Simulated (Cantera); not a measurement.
Reactions in the system N-Nb-O

Source: NASA polynomial tables (part measured, part estimated), evaluated in Cantera. Values are per mole of reaction as written; species without (g) are pure solids or liquids, kept so even where they would boil at 1 bar. NbO: taken at fixed stoichiometry.

2 NbO + 3 NO2(g) ⇌ Nb2O5 + 3 NO(g)

| T (K) | ΔH° (kJ) | ΔS° (J/K) | ΔG° (kJ) | log10 K | condensed phases |
|---|---|---|---|---|---|
| 300 | -889.0 | -42.8 | -876.1 | 152.54 | NbO(s), Nb2O5(s) |
| 1598 | -867.6 | -10.8 | -850.3 | 27.79 | NbO(s), Nb2O5(s) |
| 1698 | -867.1 | -10.5 | -849.2 | 26.12 | NbO(s), Nb2O5(s) |
| 1798 | -761.8 | 48.5 | -849.0 | 24.66 | NbO(s), Nb2O5(l) |
| 1898 | -755.8 | 51.7 | -854.0 | 23.50 | NbO(s), Nb2O5(l) |
| 1998 | -750.0 | 54.7 | -859.3 | 22.46 | NbO(s), Nb2O5(l) |

2 N2(g) + NbO2(g) ⇌ Nb + 2 N2O(g)

```
T (K)  ΔH° (kJ)  ΔS° (J/K)  ΔG° (kJ)  log10 K
-----  --------  ---------  --------  -------
300       363.2     -179.7     417.1   -72.62
1598      382.8     -159.3     637.3   -20.83
1698      385.1     -157.9     653.1   -20.09
1798      387.4     -156.5     668.9   -19.43
1898      389.9     -155.2     684.5   -18.84
1998      392.5     -153.9     699.9   -18.30
```

Nb + 2 Nb2O5 ⇌ 5 NbO2

```csv
T (K),ΔH° (kJ),ΔS° (J/K),ΔG° (kJ),log10 K,condensed phases
300,-175.7,-38.7,-164.1,28.57,"Nb(s), Nb2O5(s), NbO2(s)"
1598,-120.2,15.5,-145.0,4.74,"Nb(s), Nb2O5(s), NbO2(s)"
1698,-118.3,16.7,-146.6,4.51,"Nb(s), Nb2O5(s), NbO2(s)"
1798,-326.6,-100.0,-146.8,4.26,"Nb(s), Nb2O5(l), NbO2(s)"
1898,-336.8,-105.5,-136.5,3.76,"Nb(s), Nb2O5(l), NbO2(s)"
1998,-347.0,-110.8,-125.7,3.29,"Nb(s), Nb2O5(l), NbO2(s)"
```
